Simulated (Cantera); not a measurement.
Mixture: CH3OH : O2 : N2 : CO2 = 1 : 1.5 : 5.64 : 0.19 (molar parts), equivalence ratio 1.0, at 3530 Torr, adiabatic and at constant volume. Ignition delay is the time to a rise of 400 K.

Cantera simulation using GRI-Mech 3.0 (53 species, 325 reactions); the numbers are that mechanism's predictions, not measurements. GRI-Mech 3.0 was tuned for natural gas; its chemistry of methanol as a main component is partial and can be far from experiment.

### Question
At T0 = 1623 K, what is the delay, and which 8 reactions control it most (d ln τ / d ln k, from doubling and halving each rate constant)?

### Answer
The delay is 17.5 µs.
```csv
reaction,d ln τ / d ln k,faster rate
2 OH (+M) <=> H2O2 (+M),-0.23,shortens it
CH3 + OH (+M) <=> CH3OH (+M),-0.21,shortens it
CH2O + HO2 <=> H2O2 + HCO,-0.20,shortens it
CH2(S) + H2O (+M) <=> CH3OH (+M),-0.18,shortens it
CH3OH + OH <=> CH3O + H2O,-0.13,shortens it
H + O2 <=> O + OH,-0.12,shortens it
H2O2 + OH <=> H2O + HO2,0.09,lengthens it
CH3OH + H <=> CH2OH + H2,0.07,lengthens it
```
